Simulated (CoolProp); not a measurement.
A single-stage vapour-compression cycle with the fluid: evaporating at 235.15 K (dew point), condensing at 263.15 K (bubble point), superheat 10 K, subcooling 0 K, compressor efficiency 0.8, no pressure losses. The same conditions are run with several fluids, on thermodynamics alone (safety and materials aside).

Computed with CoolProp (reference Helmholtz-energy equation of state of each fluid (sulfur dioxide: Gao 2016; C2F6 (R116): Lemmon 2006; cis-2-butene: Lemmon 2005; R227EA: Lemmon 2016; isobutene: Lemmon 2005; 1-butene: Lemmon 2005)).

```json
[
 {"fluid": "sulfur dioxide", "cooling COP": "?", "pressure ratio": "4.17", "discharge temperature (K)": "351.5", "refrigerating effect (kJ/kg)": "381", "volumetric capacity (kJ/m³)": "294"},
 {"fluid": "C2F6 (R116)", "cooling COP": "5.13", "pressure ratio": "2.42", "discharge temperature (K)": "274.9", "refrigerating effect (kJ/kg)": "?", "volumetric capacity (kJ/m³)": "3240"},
 {"fluid": "cis-2-butene", "cooling COP": "6.11", "pressure ratio": "3.94", "discharge temperature (K)": "296.0", "refrigerating effect (kJ/kg)": "407", "volumetric capacity (kJ/m³)": "?"},
 {"fluid": "R227EA", "cooling COP": "5.95", "pressure ratio": "3.69", "discharge temperature (K)": "274.3", "refrigerating effect (kJ/kg)": "118", "volumetric capacity (kJ/m³)": "359"},
 {"fluid": "isobutene", "cooling COP": "6.11", "pressure ratio": "3.60", "discharge temperature (K)": "288.5", "refrigerating effect (kJ/kg)": "373", "volumetric capacity (kJ/m³)": "?"},
 {"fluid": "1-butene", "cooling COP": "6.11", "pressure ratio": "?", "discharge temperature (K)": "?", "refrigerating effect (kJ/kg)": "375", "volumetric capacity (kJ/m³)": "254"}
]
```

### Question
Complete the blanks.

### Answer

- sulfur dioxide, cooling COP: 5.80
- C2F6 (R116), refrigerating effect (kJ/kg): 71.8
- cis-2-butene, volumetric capacity (kJ/m³): 167
- isobutene, volumetric capacity (kJ/m³): 260
- 1-butene, pressure ratio: 3.61
- 1-butene, discharge temperature (K): 290.5
